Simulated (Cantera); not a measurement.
Input (Python, Cantera):

```python
import numpy as np
import cantera as ct

gas = ct.Solution("gri30.yaml")
gas.TPX = 1275, 101325, {'C2H6': 0.01, 'O2': 0.035, 'N2': 1}
reactor = ct.IdealGasConstPressureReactor(gas, energy="off", clone=False)
net = ct.ReactorNet([reactor])
net.rtol, net.atol = 1e-08, 1e-18
show = ['C2H6', 'O2', 'H2O', 'C2H4', 'NO2', 'CO']
times = np.geomspace(7e-06, 90, 13)

steps = ct.SolutionArray(gas, extra=["t"])
rows = []
print(f"{'t/s':>10s}{'T/K':>9s}{'P/Pa':>11s}" + "".join(f"{s:>11s}" for s in show))
for t in times:
    while net.time < t:
        t_next = net.step()
        steps.append(gas.state, t=t_next)
    rows.append([np.interp(t, steps.t, y) for y in (steps.T, steps.P, *steps(*show).X.T)])
    print(f"{t:10.3e}{rows[-1][0]:9.1f}{rows[-1][1]:11.4g}" + "".join(f"{x:11.3e}" for x in rows[-1][2:]))
rate = np.gradient(steps.T, steps.t)
print("integrator steps:", len(steps.t))
if steps.T.max() > steps.T[0] + 200:
    print(f"time of steepest temperature rise: {steps.t[rate.argmax()]:.4e} s")
gas.TPX = 1275, 101325, {'C2H6': 0.01, 'O2': 0.035, 'N2': 1}
gas.equilibrate("TP")
print(f"equilibrium (TP): T = {gas.T:.1f} K  " + "  ".join(f"{s} {gas[s].X[0]:.3e}" for s in show))
```

Result:

```
       t/s      T/K       P/Pa       C2H6         O2        H2O       C2H4        NO2         CO
 7.000e-06   1275.0  1.013e+05  9.569e-03  3.349e-02  1.126e-09  4.212e-09  3.286e-27  3.145e-13
 2.739e-05   1275.0  1.013e+05  9.567e-03  3.349e-02  4.617e-08  1.888e-07  2.762e-23  4.599e-11
 1.071e-04   1275.0  1.013e+05  9.552e-03  3.349e-02  2.503e-06  9.353e-06  6.047e-19  9.143e-09
 4.192e-04   1275.0  1.013e+05  8.600e-03  3.314e-02  3.748e-04  8.405e-04  1.737e-13  1.823e-05
 1.640e-03   1275.0  1.013e+05  3.914e-05  1.605e-02  1.687e-02  8.636e-04  6.693e-11  1.360e-02
 6.416e-03   1275.0  1.013e+05 -1.373e-22  1.234e-03  2.747e-02  2.769e-21  3.033e-10  1.616e-03
 2.510e-02   1275.0  1.013e+05  3.475e-27  3.886e-04  2.817e-02 -9.979e-26  3.738e-10  4.527e-04
 9.820e-02   1275.0  1.013e+05  2.857e-32  1.641e-04  2.840e-02  8.383e-29  4.961e-10  1.852e-04
 3.842e-01   1275.0  1.013e+05  2.595e-35  7.669e-05  2.849e-02  1.655e-30  6.201e-10  8.603e-05
 1.503e+00   1275.0  1.013e+05  5.282e-38  3.756e-05  2.853e-02  1.307e-32  6.723e-10  4.259e-05
 5.880e+00   1275.0  1.013e+05  2.093e-40  1.884e-05  2.855e-02  1.367e-34  6.092e-10  2.203e-05
 2.300e+01   1275.0  1.013e+05  1.096e-42  9.506e-06  2.856e-02  1.517e-36  4.615e-10  1.183e-05
 9.000e+01   1275.0  1.013e+05  7.297e-45  4.718e-06  2.856e-02  1.947e-38  2.955e-10  6.610e-06
integrator steps: 2940
equilibrium (TP): T = 1275.0 K  C2H6 3.583e-49  O2 1.106e-06  H2O 2.857e-02  C2H4 3.616e-42  NO2 2.358e-11  CO 1.663e-06
```

Model: GRI-Mech 3.0 (53 species, 325 reactions), integrated in Cantera. The temperature is held fixed by assumption; the heat of reaction is taken as removed at once.
